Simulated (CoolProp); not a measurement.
A single-stage vapour-compression cycle with the fluid: evaporating at 282.15 K (dew point), condensing at 311.15 K (bubble point), superheat 2 K, subcooling 8 K, compressor efficiency 0.9, no pressure losses. The same conditions are run with several fluids, on thermodynamics alone (safety and materials aside).

Model: reference Helmholtz-energy equation of state of each fluid (cis-2-butene: Lemmon 2005; 1-butene: Lemmon 2005; R245ca: Zhou 2016; n-perfluoropentane: Gao 2022; R407C: Lemmon 2003; c-C4F8 (RC318): Platzer 1990), in CoolProp. The equations of Platzer and Polt are older, rougher fits. Blends and air are pseudo-pure fits.

```csv
fluid,cooling COP,pressure ratio,discharge temperature (K),refrigerating effect (kJ/kg),volumetric capacity (kJ/m³)
cis-2-butene,8.32,2.58,318.7,365,(withheld)
1-butene,8.25,2.44,315.8,332,1490
R245ca,8.30,3.13,311.9,186,559
n-perfluoropentane,7.94,3.06,311.1,(withheld),432
R407C,(withheld),(withheld),(withheld),(withheld),(withheld)
c-C4F8 (RC318),(withheld),2.56,311.1,89.4,1470
```

Task: What belongs in the gaps?

Result: 
- cis-2-butene, volumetric capacity (kJ/m³): 1120
- n-perfluoropentane, refrigerating effect (kJ/kg): 76.2
- R407C, cooling COP: 6.46
- R407C, pressure ratio: 2.67
- R407C, discharge temperature (K): 329.7
- R407C, refrigerating effect (kJ/kg): 171
- R407C, volumetric capacity (kJ/m³): 4500
- c-C4F8 (RC318), cooling COP: 7.91

The compression ends wet for: n-perfluoropentane; c-C4F8 (RC318).
